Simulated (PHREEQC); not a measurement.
Predominance of Fe at 25 °C: total Fe 0.002 mol/kgw, in an inert sodium salt; pH is set by adding NaOH or an inert acid, and the ionic strength runs from 0.11 to 0.25 mol/kgw over the map. No CO2 enters from the air. The second axis is pe, inside the stability field of water, with full redox equilibrium. The run lets Hematite, Magnetite precipitate or redissolve, and no other solid.  Each point names the form that holds most of the Fe.

Model: ion-association model, wateq4f.dat, run in PHREEQC.

### Question
Which form predominates at each of these points? (1) pH 8, pe -6 (Eh -0.35 V); (2) pH 1, pe 8 (Eh 0.47 V); (3) pH 13, pe -11 (Eh -0.65 V); (4) pH 3, pe 0 (Eh 0.00 V); (5) pH 5, pe 4 (Eh 0.24 V); (6) pH 12, pe 6 (Eh 0.35 V).

### Answer
(1) Magnetite (solid); (2) Fe+2; (3) Magnetite (solid); (4) Fe+2; (5) Hematite (solid); (6) Hematite (solid).

Phases and species missing from the database can't appear, and slow reactions may keep a real system off this map.  Solid Fe(OH)2 and iron metal are not in the database.
